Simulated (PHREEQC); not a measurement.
## City or well water: an equilibrium model

A made-up water analysis in mg/L, 25 °C, pH 6.93, pe 0.5: Na 34.8; K 9.94; Ca 22.5; Mg 4.45; Cl 48.8; S(6) as SO4 54.3; Alkalinity as HCO3 37.6; Br 0.155; Ba 2.75; Li 0.00523.

Valence states are taken as typed.

All values are PHREEQC results (ion-association model, wateq4f.dat), not measurements.

No solid was allowed to form.

Problem. Predict the charge-balance error.

Solution. charge-balance error 2.8 %.

Problem. In which forms is Mg present?

Solution. Mg+2 93 %, MgSO4 6.5 %, MgHCO3+ 0.5 % of the Mg.

Saturation is exceeded, for instance for Barite; the values hold only as long as no solid forms.
